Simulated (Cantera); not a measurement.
An isothermal, constant-pressure homogeneous reactor starts with CH4 : H2 : CO2 : N2 = 0.012 : 1 : 0.015 : 0.0035 (molar parts), at 1800 K and 0.0130 bar.

Computed with Cantera and GRI-Mech 3.0 (53 species, 325 reactions). Radical loss at walls, strong at low pressure, is not modelled.

x: mole fraction; the columns are a selection and need not sum to one.

| t (s) | x CH4 | x H2 | x CO2 | x OH | x O |
|---|---|---|---|---|---|
| 1.00e-5 | 0.0116 | 0.970 | 0.0146 | 2.99e-11 | <1e-12 |
| 3.03e-5 | 0.0116 | 0.970 | 0.0146 | 1.15e-10 | <1e-12 |
| 9.20e-5 | 0.0116 | 0.970 | 0.0146 | 4.23e-10 | <1e-12 |
| 0.000279 | 0.0116 | 0.970 | 0.0146 | (withheld) | <1e-12 |
| 0.000847 | 0.0116 | 0.970 | 0.0146 | (withheld) | <1e-12 |
| 0.00257 | 0.0116 | 0.970 | 0.0145 | (withheld) | <1e-12 |
| 0.00779 | 0.0116 | 0.970 | 0.0145 | (withheld) | 5.83e-12 |
| 0.0236 | 0.0115 | 0.969 | 0.0137 | (withheld) | 5.75e-11 |
| 0.0717 | 0.0110 | 0.963 | 0.00862 | (withheld) | 8.23e-10 |
| 0.217 | 0.00845 | 0.956 | 0.000480 | (withheld) | 4.27e-9 |
| 0.659 | 0.00416 | 0.957 | 5.64e-5 | 2.59e-6 | 5.37e-9 |
| 2.00 | 0.00157 | 0.959 | 5.58e-5 | 2.68e-6 | 5.95e-9 |

Question: Some entries are withheld; supply them.

Answer: 
- 0.000279, x OH: 1.42e-9
- 0.000847, x OH: 4.46e-9
- 0.00257, x OH: 1.37e-8
- 0.00779, x OH: 4.23e-8
- 0.0236, x OH: 1.46e-7
- 0.0717, x OH: 7.58e-7
- 0.217, x OH: 2.29e-6
